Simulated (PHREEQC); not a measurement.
Make-up at 25 °C: 110 mmol/kgw NaHS, 0.42 mmol/kgw NaCl and 5.4 mmol/kgw NaAsO2. Closed to the air; pH follows from the charge balance.

All values are PHREEQC results (ion-association model, wateq4f.dat), not measurements.

```csv
quantity,before,after
pH,11.46,10.90
ionic strength (mol/kgw),0.123,0.0117
H2S (mol/kgw),2.03e-6,9.60e-7
SI of Halite (NaCl),-6.13,-7.99
```

What was changed between the two runs?
A) diluted 10-fold with water
B) NaHS from 0.11 to 0.165 mol/kgw
C) NaAsO2 replaced by Na2CO3 at the same molality
D) NaCl from 0.00042 to 0.00084 mol/kgw
E) diluted 100-fold with water

A, diluted 10-fold with water

No solid was allowed to form. With this much S-2 the pH rests on the database's HS-/S-2 constant; if that pK is higher, the solution is more alkaline. The database's pK near 12.9 for HS-/S-2 is now thought far too low, so its S-2 is overstated.
